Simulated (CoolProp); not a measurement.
The fluid at 356.23 K and 0.377 MPa is compressed adiabatically to 1.26 MPa with isentropic efficiency 0.75. The same conditions are run with several fluids, on thermodynamics alone (safety and materials aside).

Model: reference Helmholtz-energy equation of state of each fluid (nitrous oxide: Lemmon 2006; R1234yf: Lemmon 2022; R236FA: Pan 2012; R245fa: Akasaka 2015; carbonyl sulfide: Lemmon 2006), in CoolProp.

```csv
fluid,work (kJ/kg),final temperature (K),final density (kg/m³)
nitrous oxide,121,481.4,(withheld)
R1234yf,40.6,(withheld),47.8
R236FA,(withheld),395.7,(withheld)
R245fa,32.8,(withheld),61.5
carbonyl sulfide,(withheld),(withheld),19.9
```

Question: Fill in the missing entries.

Answer: 
- nitrous oxide, final density (kg/m³): 14.0
- R1234yf, final temperature (K): 402.1
- R236FA, work (kJ/kg): 29.1
- R236FA, final density (kg/m³): 69.1
- R245fa, final temperature (K): 399.2
- carbonyl sulfide, work (kJ/kg): 86.2
- carbonyl sulfide, final temperature (K): 472.7
